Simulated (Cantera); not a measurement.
What does this Cantera script print?

```python
import numpy as np
import cantera as ct

gas_names = """
    C CF CF2 CF3 CF4 CH CHF3 CH2 CH2F2 CH3 CH3F CH4 C2 C2F2 C2F4 C2H C2HF C2H2,acetylene C2H2,vinylidene
    C2H3,vinyl C2H4 C2H5 C2H6 C3 C3H3,propargyl C3H4,allene C3H4,propyne C3H4,cyclo- C3H5,allyl
    C3H6,propylene C3H6,cyclo- C3H7,n-propyl C3H7,i-propyl C3H8 C4 C4H2 C4H4,1,3-cyclo- C4H6,butadiene
    C4H6,2-butyne C4H6,cyclo- C4H8,1-butene C4H8,cis2-buten C4H8,tr2-butene C4H8,isobutene C4H8,cyclo-
    C4H9,n-butyl C4H9,i-butyl C4H9,s-butyl C4H9,t-butyl C4H10,isobutane C4H10,n-butane C5 C5H6,1,3cyclo-
    C5H8,cyclo- C5H10,1-pentene C5H10,cyclo- C5H11,pentyl C5H11,t-pentyl C5H12,n-pentane C5H12,i-pentane
    CH3C(CH3)2CH3 C6H2 C6H5,phenyl C6H6 C6H10,cyclo- C6H12,1-hexene C6H12,cyclo- C6H13,n-hexyl
    C7H7,benzyl C7H8 C7H14,1-heptene C7H15,n-heptyl C7H16,n-heptane C8H8,styrene C8H10,ethylbenz
    C8H16,1-octene C8H17,n-octyl C8H18,isooctane C8H18,n-octane C9H19,n-nonyl C10H8,naphthale
    C10H21,n-decyl C12H9,o-bipheny C12H10,bipheny F F2 H HF H2 H2F2 H3F3 H4F4 H5F5 H6F6 H7F7
""".split()
cond_names = """
    C(gr) C6H6(L) C7H8(L) C8H18(L),n-octa
""".split()


def load(file, names, dense=False):
    # The tables refer to 1 bar. Condensed volumes are neglected.
    table = {s.name: s for s in ct.Species.list_from_file(file)}
    out = []
    for n in names:
        d = dict(table[n].input_data)
        d["thermo"] = dict(d["thermo"], **{"reference-pressure": 1e5})
        if dense:
            d["equation-of-state"] = {"model": "constant-volume", "density": "1e6 g/cm^3"}
        out.append(ct.Species.from_dict(d))
    return out


gas = ct.Solution(thermo="ideal-gas", species=load("nasa_gas.yaml", gas_names))
cond = {s.name: ct.Solution(thermo="fixed-stoichiometry", species=[s], name=s.name)
        for s in load("nasa_condensed.yaml", cond_names, dense=True)}
atoms = {
    'CH3F': {'C': 1, 'H': 3, 'F': 1},
    'CH4': {'C': 1, 'H': 4},
}
top_T = {'C(gr)': 4500}  # K; cautious upper limits of use, not melting points


def equilibrate(T, P, feed):
    n = {}
    for name, mol in feed.items():
        for a, k in atoms[name].items():
            n[a] = n.get(a, 0.0) + k * mol
    gas.TPX = T, P, n
    mass = sum(n.values()) * gas.mean_molecular_weight
    gas.equilibrate("TP")
    valid = [c for c in cond.values() if c.min_temp <= T <= top_T.get(c.name, c.max_temp)]
    mix = ct.Mixture([(gas, mass / gas.mean_molecular_weight)] + [(c, 0.0) for c in valid])
    mix.T, mix.P = T, P
    mix.equilibrate("TP", solver="vcs", rtol=1e-11, max_steps=5000)
    return mix


results = []
feed = {'CH3F': 1, 'CH4': 0.22}  # mol
P = 13332.2  # Pa
for T in [1200, 1350, 1500, 1650, 1800, 1950, 2100, 2250]:
    mix = equilibrate(T, P, feed)
    results.append((T, P, feed, dict(zip(mix.species_names, mix.species_moles))))

top = {s: max(r[3][s] / sum(r[3][g] for g in gas_names) for r in results) for s in gas_names}
cols = sorted((s for s in top if top[s] > 0.001), key=lambda s: -top[s])[:7]
seen = [c for c in cond_names if any(r[3].get(c, 0) > 1e-12 for r in results)]
print("log10 of partial pressures in bar; condensed amounts in mol")
print(f"{'T/K':>10s}" + "".join(f"{s[:9]:>10s}" for s in cols + seen))
for T, P, feed, n in results:
    ng = sum(n[g] for g in gas_names)
    print(f"{T:10.4g}" + "".join(f"{np.log10(max(n[s] / ng * P / 1e5, 1e-99)):10.3f}" for s in cols)
          + "".join(f"{n.get(c, 0):10.4g}" for c in seen))
```

Output:

```
log10 of partial pressures in bar; condensed amounts in mol
       T/K        H2        HF         H C2H2,acet     C(gr)
      1200    -1.105    -1.262    -7.257    -8.093     1.218
      1350    -1.104    -1.262    -6.175    -7.011     1.219
      1500    -1.104    -1.262    -5.307    -6.149      1.22
      1650    -1.104    -1.263    -4.594    -5.445      1.22
      1800    -1.105    -1.263    -3.998    -4.861     1.219
      1950    -1.106    -1.263    -3.494    -4.368     1.218
      2100    -1.109    -1.264    -3.061    -3.949     1.216
      2250    -1.115    -1.266    -2.687    -3.590      1.21
```

These are equilibrium values from Cantera (NASA tables, ideal gas, pure condensed phases), not measurements of a reactor.
